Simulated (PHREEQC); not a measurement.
PHREEQC input (ion-association model, wateq4f.dat):

```
SOLUTION 1
  temp 25
  units mol/kgw
  pH 7 charge
  N(-3) 0.0016
  C(4) 0.0700072
  K 0.14
END
```

Output:

```
Initial solution 1.

-----------------------------Solution composition------------------------------

	Elements           Molality       Moles

	C(4)              7.001e-02   7.001e-02
	K                 1.400e-01   1.400e-01
	N(-3)             1.600e-03   1.600e-03

----------------------------Description of solution----------------------------

                                       pH  =  11.310      Charge balance
                                       pe  =   4.000
                        Activity of water  =   0.996
                 Ionic strength (mol/kgw)  =   2.071e-01
                       Mass of water (kg)  =   1.000e+00
                 Total alkalinity (eq/kg)  =   1.416e-01
                       Total CO2 (mol/kg)  =   7.001e-02
                       Temperature (°C)  =  25.00
                  Electrical balance (eq)  =  -6.974e-16
 Percent error, 100*(Cat-|An|)/(Cat+|An|)  =  -0.00
                               Iterations  =   9
                                  Total H  = 1.110230e+02
                                  Total O  = 5.571913e+01

----------------------------Distribution of species----------------------------

                                               Log       Log       Log    mole V
   Species          Molality    Activity  Molality  Activity     Gamma  cm³/mol

   OH-             2.892e-03   2.036e-03    -2.539    -2.691    -0.152     (0)
   H+              6.153e-12   4.899e-12   -11.211   -11.310    -0.099      0.00
   H2O             5.551e+01   9.964e-01     1.744    -0.002     0.000     18.07
C(4)          7.001e-02
   CO3-2           6.712e-02   2.056e-02    -1.173    -1.687    -0.514     (0)
   HCO3-           2.888e-03   2.148e-03    -2.539    -2.668    -0.128     (0)
   CO2             2.265e-08   2.375e-08    -7.645    -7.624     0.021     (0)
H(0)          3.240e-34
   H2              1.620e-34   1.699e-34   -33.790   -33.770     0.021     (0)
K             1.400e-01
   K+              1.400e-01   9.928e-02    -0.854    -1.003    -0.149     (0)
N(-3)         1.600e-03
   NH3             1.582e-03   1.582e-03    -2.801    -2.801     0.000     (0)
   NH4+            1.825e-05   1.360e-05    -4.739    -4.867    -0.128     (0)
O(0)          2.733e-25
   O2              1.366e-25   1.433e-25   -24.864   -24.844     0.021     (0)

------------------------------Saturation indices-------------------------------

  Phase               SI** log IAP   log K(298 K,   1 atm)

  CO2(g)           -6.16     -7.62   -1.47  CO2
  H2(g)           -30.62    -33.77   -3.15  H2
  H2O(g)           -1.51     -0.00    1.51  H2O
  NH3(g)           -4.57     -2.80    1.77  NH3
  O2(g)           -21.95    -24.84   -2.89  O2

**For a gas, SI = log10(fugacity). Fugacity = pressure * phi / 1 atm.
  For ideal gases, phi = 1.
```

Precipitation was switched off in this run. Rows of some solids may be left out of the saturation table. The pe isn't typed and stays at its default of 4, so the indices of metals, sulfur and redox gases mean little.
